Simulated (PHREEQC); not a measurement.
Part of a PHREEQC output (ion-association model, wateq4f.dat) (species under 1e-09 mol/kgw left out):

```
Initial solution 1.

-----------------------------Solution composition------------------------------

	Elements           Molality       Moles

	Al                3.400e-03   3.400e-03
	C(4)              1.300e-02   1.300e-02
	K                 2.600e-02   2.600e-02
	Na                1.060e-02   1.060e-02

----------------------------Description of solution----------------------------

                                       pH  =  10.392      Charge balance
                                       pe  =   4.000
                        Activity of water  =   0.999
                 Ionic strength (mol/kgw)  =   3.883e-02
                       Mass of water (kg)  =   1.000e+00
                 Total alkalinity (eq/kg)  =   4.680e-02
                       Total CO2 (mol/kg)  =   1.300e-02
                       Temperature (°C)  =  85.00
                  Electrical balance (eq)  =  -8.585e-12
 Percent error, 100*(Cat-|An|)/(Cat+|An|)  =  -0.00
                               Iterations  =   9
                                  Total H  = 1.110373e+02
                                  Total O  = 5.556804e+01

----------------------------Distribution of species----------------------------

                                               Log       Log       Log    mole V
   Species          Molality    Activity  Molality  Activity     Gamma  cm³/mol

   OH-             9.226e-03   7.459e-03    -2.035    -2.127    -0.092     (0)
   H2O             5.551e+01   9.990e-01     1.744    -0.000     0.000     18.60
Al            3.400e-03
   Al(OH)4-        3.400e-03   2.779e-03    -2.469    -2.556    -0.088     (0)
   Al(OH)3         1.185e-08   1.196e-08    -7.926    -7.922     0.004     (0)
C(4)          1.300e-02
   CO3-2           6.606e-03   3.056e-03    -2.180    -2.515    -0.335     (0)
   NaCO3-          4.368e-03   3.602e-03    -2.360    -2.443    -0.084     (0)
   HCO3-           2.021e-03   1.667e-03    -2.694    -2.778    -0.084     (0)
   NaHCO3          4.735e-06   4.778e-06    -5.325    -5.321     0.004     (0)
   CO2             1.525e-07   1.539e-07    -6.817    -6.813     0.004     (0)
K             2.600e-02
   K+              2.600e-02   2.105e-02    -1.585    -1.677    -0.092     (0)
Na            1.060e-02
   Na+             6.227e-03   5.097e-03    -2.206    -2.293    -0.087     (0)
   NaCO3-          4.368e-03   3.602e-03    -2.360    -2.443    -0.084     (0)
   NaHCO3          4.735e-06   4.778e-06    -5.325    -5.321     0.004     (0)

------------------------------Saturation indices-------------------------------

  Phase               SI** log IAP   log K(358 K,   1 atm)

  Al(OH)3(a)       -2.92      4.63    7.55  Al(OH)3
  Boehmite         -0.50      4.63    5.12  AlOOH
  CO2(g)           -4.89     -6.81   -1.92  CO2
  Diaspore          0.78      4.63    3.85  AlOOH
  Gibbsite         -0.68      4.63    5.31  Al(OH)3
  H2(g)           -28.78    -32.15   -3.37  H2
  H2O(g)           -0.22     -0.00    0.22  H2O
  Nahcolite        -4.98     -5.07   -0.09  NaHCO3
  Natron           -7.73     -7.10    0.62  Na2CO3:10H2O
  O2(g)            -8.85    -11.96   -3.11  O2
  Thermonatrite    -6.88     -7.10   -0.22  Na2CO3:H2O
  Trona            -9.17    -12.17   -3.01  NaHCO3:Na2CO3:2H2O

**For a gas, SI = log10(fugacity). Fugacity = pressure * phi / 1 atm.
  For ideal gases, phi = 1.
```

Q: What share of the Na does its main species hold, and what mean charge does dissolved Na carry?

A: Na+ holds 59 % of the Na; over all its species the charge per Na is 0.18.

No solid was allowed to form. Away from 25 °C the constants follow the database's enthalpies or fits; those with neither stay at their 25 °C values. Rows of some solids may be left out of the saturation table. The pe isn't typed and stays at its default of 4, so the indices of metals, sulfur and redox gases mean little. Solids whose constants lack an enthalpy keep their 25 °C log K in the table.
